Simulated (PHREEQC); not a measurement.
PHREEQC input (ion-association model, wateq4f.dat):

```
SOLUTION_SPECIES
  PO4-3 + 3H+ = H3PO4  # constants of phreeqc.dat
    -log_k 21.721
    -delta_h -10.1 kJ
SOLUTION 1
  temp 81
  units mol/kgw
  pH 7 charge
  Cl 1.652
  Mg 0.026
  P 6.4e-05
  Na 1.60013
END
```

Output (species under 1e-08 mol/kgw left out):

```
Initial solution 1.

-----------------------------Solution composition------------------------------

	Elements           Molality       Moles

	Cl                1.652e+00   1.652e+00
	Mg                2.600e-02   2.600e-02
	Na                1.600e+00   1.600e+00
	P                 6.400e-05   6.400e-05

----------------------------Description of solution----------------------------

                                       pH  =   6.683      Charge balance
                                       pe  =   4.000
                        Activity of water  =   0.944
                 Ionic strength (mol/kgw)  =   1.678e+00
                       Mass of water (kg)  =   1.000e+00
                 Total alkalinity (eq/kg)  =   6.600e-05
                       Temperature (°C)  =  81.00
                  Electrical balance (eq)  =   8.303e-11
 Percent error, 100*(Cat-|An|)/(Cat+|An|)  =   0.00
                               Iterations  =   7
                                  Total H  = 1.110125e+02
                                  Total O  = 5.550649e+01

----------------------------Distribution of species----------------------------

                                               Log       Log       Log    mole V
   Species          Molality    Activity  Molality  Activity     Gamma  cm³/mol

   OH-             2.281e-06   1.163e-06    -5.642    -5.935    -0.293     (0)
   H+              2.928e-07   2.073e-07    -6.533    -6.683    -0.150      0.00
   H2O             5.551e+01   9.443e-01     1.744    -0.025     0.000     18.55
Cl            1.652e+00
   Cl-             1.652e+00   8.924e-01     0.218    -0.049    -0.267     (0)
Mg            2.600e-02
   Mg+2            2.596e-02   7.589e-03    -1.586    -2.120    -0.534     (0)
   MgHPO4          2.040e-05   3.002e-05    -4.690    -4.523     0.168     (0)
   MgOH+           1.381e-05   8.864e-06    -4.860    -5.052    -0.193     (0)
   MgH2PO4+        5.769e-06   3.474e-06    -5.239    -5.459    -0.220     (0)
   MgPO4-          1.381e-06   8.314e-07    -5.860    -6.080    -0.220     (0)
Na            1.600e+00
   Na+             1.600e+00   1.150e+00     0.204     0.061    -0.143     (0)
   NaHPO4-         8.235e-06   4.959e-06    -5.084    -5.305    -0.220     (0)
P             6.400e-05
   MgHPO4          2.040e-05   3.002e-05    -4.690    -4.523     0.168     (0)
   HPO4-2          1.880e-05   2.212e-06    -4.726    -5.655    -0.929     (0)
   H2PO4-          9.415e-06   5.670e-06    -5.026    -5.246    -0.220     (0)
   NaHPO4-         8.235e-06   4.959e-06    -5.084    -5.305    -0.220     (0)
   MgH2PO4+        5.769e-06   3.474e-06    -5.239    -5.459    -0.220     (0)
   MgPO4-          1.381e-06   8.314e-07    -5.860    -6.080    -0.220     (0)

------------------------------Saturation indices-------------------------------

  Phase               SI** log IAP   log K(354 K,   1 atm)

  Brucite          -2.50     11.20   13.70  Mg(OH)2
  H2(g)           -21.37    -24.72   -3.35  H2
  H2O(g)           -0.32     -0.02    0.29  H2O
  Halite           -1.68      0.01    1.69  NaCl
  O2(g)           -24.67    -27.77   -3.11  O2

**For a gas, SI = log10(fugacity). Fugacity = pressure * phi / 1 atm.
  For ideal gases, phi = 1.
```

This is a speciation only: nothing precipitates in the calculation. Ionic strength above about 0.7 mol/kgw puts this run outside the model's range. H3PO4, which wateq4f.dat lacks, is added to it with the constant of phreeqc.dat. Away from 25 °C the constants follow the database's enthalpies or fits; those with neither stay at their 25 °C values. Rows of some solids may be left out of the saturation table. The pe isn't typed and stays at its default of 4, so the indices of metals, sulfur and redox gases mean little. Solids whose constants lack an enthalpy keep their 25 °C log K in the table.
